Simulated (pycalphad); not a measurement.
CALPHAD calculation (pycalphad, COST 507 light-alloy database (1999)), 1 atm. The database dates from 1999; later assessments differ in places, in temperatures and in the compounds included. Phase fractions are per mole of atoms. Diffusion is slow at the low end, where real alloys seldom reach equilibrium.

Q: Give the equilibrium state of Si-0.69Mn (at.%) at 477 °C.

A: 
```
T = 750.00 K, P = 101325 Pa, N = 1 mol of atoms
G = -19957 J/mol, H = 10125 J/mol, S = 40.11 J/(mol K)  (SER reference)
chemical potentials (J/mol): Si -19438, Mn -94664
phase             fraction      x(Si)      x(Mn)
DIAMOND_A4          0.9812     1.0000       none
MN11SI19            0.0188     0.6333     0.3667
```

Q: Give the equilibrium state of Si-0.69Mn (at.%) at 1397 °C.

A: 
```
T = 1670.00 K, P = 101325 Pa, N = 1 mol of atoms
G = -68153 J/mol, H = 45191 J/mol, S = 67.87 J/(mol K)  (SER reference)
chemical potentials (J/mol): Si -67162, Mn -210804
phase             fraction      x(Si)      x(Mn)
DIAMOND_A4          0.7953     1.0000       none
LIQUID              0.2047     0.9663     0.0337
```

Database names, with the compositions (at.%) that they take in these runs: MN11SI19: Si 63 Mn 37. DIAMOND_A4 is diamond (Si). An entry "none" or "no" means that the model of the phase leaves that element out.
